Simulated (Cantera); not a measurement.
Carbon deposition, reforming and gasification: C + H2O + H2 + NH3

Feed: 1 mol C, 5 mol H2O, 92 mol H2, 1.7 mol NH3, held at 0.000250 bar.

These are equilibrium values from Cantera (NASA tables, ideal gas, pure condensed phases), not measurements of a reactor. Candidate condensed phases: C, C6H6, C7H8, C8H18, H2O; 136 gas species. Kinetics and transport are ignored.

| T (K) | log p H | log p H2 | log p H2O | log p O | log p CO | log p N2 | log p OH | log p O2 |
|---|---|---|---|---|---|---|---|---|
| 1900 | -4.93 | -3.65 | -5.02 | -8.78 | -5.62 | -5.69 | -7.38 | -10.51 |
| 2050 | -4.49 | -3.69 | -5.04 | -7.75 | -5.64 | -5.71 | -6.81 | -9.47 |
| 2200 | -4.14 | -3.78 | -5.11 | -6.84 | -5.68 | -5.75 | -6.32 | -8.54 |
| 2350 | -3.89 | -3.96 | -5.28 | -6.06 | -5.75 | -5.81 | -5.97 | -7.76 |
| 2500 | -3.73 | -4.26 | -5.74 | -5.54 | -5.82 | -5.89 | -5.89 | -7.41 |
| 2650 | -3.66 | -4.66 | -6.56 | -5.36 | -5.88 | -5.95 | -6.17 | -7.66 |
| 2800 | -3.63 | -5.09 | -7.48 | -5.33 | -5.90 | -5.97 | -6.58 | -8.12 |
| 2950 | -3.62 | -5.50 | -8.37 | -5.32 | -5.91 | -5.98 | -6.99 | -8.59 |
log p: log10 of the partial pressure in bar; nothing condenses.

From 1900 K to 2950 K nothing is condensed. The main C-bearing gas is CO throughout.
